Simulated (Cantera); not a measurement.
Input: 1 mol CH3OH, 0.11 mol NH3, 1.7 mol H2, held at 1123 K and 950000 Pa.

Method: chemical equilibrium by Gibbs-energy minimisation in Cantera with the NASA 1993 tables (ideal gas, pure condensed phases). Candidate condensed phases: C, C6H6, C7H8, C8H18, H2O; 136 gas species. Kinetics and transport are ignored.

Q: What is the equilibrium state?

A: 
```
Property                                    Value
--------------------------------------  ---------
x(H2)                                       0.669
x(CO)                                       0.135
x(CH4)                                     0.0914
x(H2O)                                     0.0772
x(CO2)                                     0.0142
x(N2)                                      0.0131
x(NH3)                                   0.000167
x(C2H6)                                   5.80e-6
x(C2H4)                                   2.22e-6
gas amount                              4.159 mol
log10 activity of C(graphite) (absent)      -0.14
```
